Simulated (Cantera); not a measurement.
An isothermal, constant-pressure homogeneous reactor starts with C2H6 : O2 : N2 = 0.021 : 0.06 : 1 (molar parts), equivalence ratio 1.2, at 1275 K and 0.500 bar.

Detailed kinetics in Cantera: GRI-Mech 3.0 (53 species, 325 reactions). The temperature is held fixed by assumption; the heat of reaction is taken as removed at once.

x: mole fraction; the columns are a selection and need not sum to one.

```json
[
 {"t (s)": "2.00e-6", "x C2H6": "0.0194", "x O2": "0.0555", "x OH": "7.10e-11", "x CH4": "9.57e-10", "x CH2": "<1e-12"},
 {"t (s)": "7.48e-6", "x C2H6": "0.0194", "x O2": "0.0555", "x OH": "5.63e-10", "x CH4": "1.33e-8", "x CH2": "<1e-12"},
 {"t (s)": "2.80e-5", "x C2H6": "0.0194", "x O2": "0.0555", "x OH": "5.03e-9", "x CH4": "1.83e-7", "x CH2": "2.14e-12"},
 {"t (s)": "0.000105", "x C2H6": "0.0194", "x O2": "0.0555", "x OH": "5.55e-8", "x CH4": "2.38e-6", "x CH2": "6.05e-11"},
 {"t (s)": "0.000391", "x C2H6": "0.0190", "x O2": "0.0553", "x OH": "?", "x CH4": "?", "x CH2": "?"},
 {"t (s)": "0.00146", "x C2H6": "0.00562", "x O2": "0.0462", "x OH": "3.18e-5", "x CH4": "0.000567", "x CH2": "4.75e-7"},
 {"t (s)": "0.00547", "x C2H6": "<1e-12", "x O2": "0.000208", "x OH": "0.000210", "x CH4": "8.19e-12", "x CH2": "<1e-12"},
 {"t (s)": "0.0205", "x C2H6": "<1e-12", "x O2": "2.85e-6", "x OH": "2.78e-5", "x CH4": "5.91e-12", "x CH2": "<1e-12"},
 {"t (s)": "0.0765", "x C2H6": "<1e-12", "x O2": "?", "x OH": "?", "x CH4": "2.91e-12", "x CH2": "<1e-12"},
 {"t (s)": "0.286", "x C2H6": "<1e-12", "x O2": "8.57e-9", "x OH": "1.51e-6", "x CH4": "2.07e-12", "x CH2": "<1e-12"},
 {"t (s)": "1.07", "x C2H6": "<1e-12", "x O2": "4.95e-10", "x OH": "3.59e-7", "x CH4": "1.87e-12", "x CH2": "<1e-12"},
 {"t (s)": "4.00", "x C2H6": "<1e-12", "x O2": "3.10e-11", "x OH": "9.07e-8", "x CH4": "1.84e-12", "x CH2": "<1e-12"}
]
```

**Question.** Complete the blanks.

**Answer.** 
- 0.000391, x OH: 1.28e-6
- 0.000391, x CH4: 2.12e-5
- 0.000391, x CH2: 1.60e-9
- 0.0765, x O2: 1.42e-7
- 0.0765, x OH: 6.21e-6
